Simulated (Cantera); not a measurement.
A closed system holds: 1 mol CHF3, 0.076 mol Si, held at 1250 °C and 9.20e-5 bar.

Method: chemical equilibrium by Gibbs-energy minimisation in Cantera with the NASA 1993 tables (ideal gas, pure condensed phases). Candidate condensed phases: C, C6H6, C7H8, C8H18, Si, SiC; 113 gas species. Gases not in the tables: C2F6 and larger saturated fluorocarbons. The numbers say what is thermodynamically allowed, not how fast it happens.

Base state: HF 0.664, CF4 0.279, SiF4 0.0505, CF2 0.00330, F 0.00224, CF3 0.000162 (mole fractions); condensed: C(graphite).

Question: What changes in the equilibrium state with this change: CHF3 replaced by C2F6?

Answer: 
```tsv
species	before	after
CF4	0.279	0.940
SiF4	0.0505	0.0504
CF2	0.00330	0.00606
HF	0.664	0
CF3	0.000162	0.000402
F	0.00224	0.00303
C(graphite), mol	0.574	0.572
```
The feed counts by its element totals alone.

Question: What changes in the equilibrium state with this change: pressure from 9.20e-5 bar to 0.000730 bar?

Answer: 
```
species             before     after
----------------  --------  --------
HF                   0.664     0.666
CF4                  0.279     0.282
SiF4                0.0505    0.0506
CF2                0.00330   0.00118
F                  0.00224  0.000475
CF3               0.000162   9.71e-5
C(graphite), mol     0.574     0.575
```
